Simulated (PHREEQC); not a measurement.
## Reverse-osmosis reject (model solution)

Synthetic water in mg/L, 25 °C, pH 6.25, pe -1.3: Na 202; K 28.4; Ca 184; Mg 13.2; Cl 91.4; S(6) as SO4 600; Alkalinity as HCO3 316; B 2.98; Mn(2) 1.19; Si as SiO2 4.07; Fe(2) 15.5.

Na is adjusted to close the charge balance.
Valence states are taken as typed.

All values are PHREEQC results (ion-association model, phreeqc.dat), not measurements.

### Question
Give the saturation index SI = log(IAP/K) of Siderite (FeCO3), Gypsum (CaSO4:2H2O), Melanterite (FeSO4:7H2O), Chalcedony (SiO2), SiO2(a) (SiO2), before anything precipitates. Which could form?

### Answer
Siderite +0.44; Gypsum -0.70; Melanterite -4.36; Chalcedony -0.61; SiO2(a) -1.45. Supersaturated: Siderite. (pH 6.25.)
